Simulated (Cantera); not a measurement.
Cantera run:

```python
import numpy as np
import cantera as ct

gas_names = [...]  # 123 gases of nasa_gas.yaml made of C, H, O, Si
cond_names = """
    C(gr) C6H6(L) C7H8(L) C8H18(L),n-octa H2O(s) H2O(L) Si(cr) Si(L) SiC(b) SiO2(Lqz) SiO2(hqz) SiO2(L)
""".split()


# ... load() reads the species with a 1 bar reference pressure and builds the phases ...
atoms = {
    'SiO2': {'Si': 1, 'O': 2},
    'CO': {'C': 1, 'O': 1},
    'H2': {'H': 2},
}
top_T = {'C(gr)': 4500, 'SiC(b)': 3050}  # K; cautious upper limits of use, not melting points


# ... equilibrate(T, P, feed) seeds the gas with the atoms and calls Mixture.equilibrate('TP', solver="vcs", rtol=1e-11, max_steps=5000) ...
results = []
P = 23  # Pa
for T in [1425, 1475, 1525, 1575, 1625, 1675, 1725, 1775, 1825, 1875, 1925, 1975, 2025]:
    for m in [0.55, 0.93, 1.3, 1.7, 2.1, 2.5, 2.8, 3.2, 3.6, 4, 4.4, 4.7]:
        feed = {'SiO2': 1, 'CO': 1.6, 'H2': m}  # mol
        mix = equilibrate(T, P, feed)
        results.append((T, P, feed, dict(zip(mix.species_names, mix.species_moles))))

for T, P, feed, n in results:
    print(f"{T:7g} {feed['H2']:10.4g}  " + (" + ".join(c for c in cond_names if n.get(c, 0) > 1e-12) or "gas only"))
```

Result:

```
   1425       0.55  SiO2(hqz)
   1425       0.93  SiO2(hqz)
   1425        1.3  SiO2(hqz)
   1425        1.7  SiO2(hqz)
   1425        2.1  SiO2(hqz)
   1425        2.5  SiO2(hqz)
   1425        2.8  SiO2(hqz)
   1425        3.2  SiO2(hqz)
   1425        3.6  SiO2(hqz)
   1425          4  SiO2(hqz)
   1425        4.4  SiO2(hqz)
   1425        4.7  SiO2(hqz)
   1475       0.55  SiO2(hqz)
   1475       0.93  SiO2(hqz)
   1475        1.3  SiO2(hqz)
   1475        1.7  SiO2(hqz)
   1475        2.1  SiO2(hqz)
   1475        2.5  SiO2(hqz)
   1475        2.8  SiO2(hqz)
   1475        3.2  SiO2(hqz)
   1475        3.6  SiO2(hqz)
   1475          4  SiO2(hqz)
   1475        4.4  SiO2(hqz)
   1475        4.7  SiO2(hqz)
   1525       0.55  SiO2(hqz)
   1525       0.93  SiO2(hqz)
   1525        1.3  SiO2(hqz)
   1525        1.7  SiO2(hqz)
   1525        2.1  SiO2(hqz)
   1525        2.5  SiO2(hqz)
   1525        2.8  SiO2(hqz)
   1525        3.2  SiO2(hqz)
   1525        3.6  SiO2(hqz)
   1525          4  SiO2(hqz)
   1525        4.4  SiO2(hqz)
   1525        4.7  SiO2(hqz)
   1575       0.55  SiO2(hqz)
   1575       0.93  SiO2(hqz)
   1575        1.3  SiO2(hqz)
   1575        1.7  SiO2(hqz)
   1575        2.1  SiO2(hqz)
   1575        2.5  SiO2(hqz)
   1575        2.8  SiO2(hqz)
   1575        3.2  SiO2(hqz)
   1575        3.6  SiO2(hqz)
   1575          4  SiO2(hqz)
   1575        4.4  SiO2(hqz)
   1575        4.7  SiO2(hqz)
   1625       0.55  SiO2(hqz)
   1625       0.93  SiO2(hqz)
   1625        1.3  SiO2(hqz)
   1625        1.7  SiO2(hqz)
   1625        2.1  SiO2(hqz)
   1625        2.5  SiO2(hqz)
   1625        2.8  SiO2(hqz)
   1625        3.2  SiO2(hqz)
   1625        3.6  SiO2(hqz)
   1625          4  SiO2(hqz)
   1625        4.4  SiO2(hqz)
   1625        4.7  SiO2(hqz)
   1675       0.55  SiO2(hqz)
   1675       0.93  SiO2(hqz)
   1675        1.3  SiO2(hqz)
   1675        1.7  SiO2(hqz)
   1675        2.1  SiO2(hqz)
   1675        2.5  SiO2(hqz)
   1675        2.8  SiO2(hqz)
   1675        3.2  SiO2(hqz)
   1675        3.6  SiO2(hqz)
   1675          4  SiO2(hqz)
   1675        4.4  SiO2(hqz)
   1675        4.7  SiO2(hqz)
   1725       0.55  SiO2(L)
   1725       0.93  SiO2(L)
   1725        1.3  SiO2(L)
   1725        1.7  SiO2(L)
   1725        2.1  SiO2(L)
   1725        2.5  SiO2(L)
   1725        2.8  SiO2(L)
   1725        3.2  SiO2(L)
   1725        3.6  SiO2(L)
   1725          4  SiO2(L)
   1725        4.4  SiO2(L)
   1725        4.7  SiO2(L)
   1775       0.55  SiO2(L)
   1775       0.93  SiO2(L)
   1775        1.3  SiO2(L)
   1775        1.7  SiO2(L)
   1775        2.1  SiO2(L)
   1775        2.5  SiO2(L)
   1775        2.8  SiO2(L)
   1775        3.2  SiO2(L)
   1775        3.6  SiO2(L)
   1775          4  SiO2(L)
   1775        4.4  SiO2(L)
   1775        4.7  SiO2(L)
   1825       0.55  SiO2(L)
   1825       0.93  SiO2(L)
   1825        1.3  SiO2(L)
   1825        1.7  SiO2(L)
   1825        2.1  SiO2(L)
   1825        2.5  SiO2(L)
   1825        2.8  SiO2(L)
   1825        3.2  SiO2(L)
   1825        3.6  SiO2(L)
   1825          4  SiO2(L)
   1825        4.4  SiO2(L)
   1825        4.7  SiO2(L)
   1875       0.55  SiO2(L)
   1875       0.93  SiO2(L)
   1875        1.3  SiO2(L)
   1875        1.7  SiO2(L)
   1875        2.1  SiO2(L)
   1875        2.5  SiO2(L)
   1875        2.8  SiO2(L)
   1875        3.2  SiO2(L)
   1875        3.6  SiO2(L)
   1875          4  SiO2(L)
   1875        4.4  gas only
   1875        4.7  gas only
   1925       0.55  SiO2(L)
   1925       0.93  SiO2(L)
   1925        1.3  SiO2(L)
   1925        1.7  SiO2(L)
   1925        2.1  SiO2(L)
   1925        2.5  SiO2(L)
   1925        2.8  gas only
   1925        3.2  gas only
   1925        3.6  gas only
   1925          4  gas only
   1925        4.4  gas only
   1925        4.7  gas only
   1975       0.55  SiO2(L)
   1975       0.93  SiO2(L)
   1975        1.3  SiO2(L)
   1975        1.7  gas only
   1975        2.1  gas only
   1975        2.5  gas only
   1975        2.8  gas only
   1975        3.2  gas only
   1975        3.6  gas only
   1975          4  gas only
   1975        4.4  gas only
   1975        4.7  gas only
   2025       0.55  SiO2(L)
   2025       0.93  gas only
   2025        1.3  gas only
   2025        1.7  gas only
   2025        2.1  gas only
   2025        2.5  gas only
   2025        2.8  gas only
   2025        3.2  gas only
   2025        3.6  gas only
   2025          4  gas only
   2025        4.4  gas only
   2025        4.7  gas only
```

Cantera equilibrium calculation (NASA polynomials, part measured and part estimated; ideal gas, pure solids and liquids). The tables hold silica as quartz up to 1696 K and as liquid above; real silica turns to tridymite and cristobalite and melts near 1996 K.
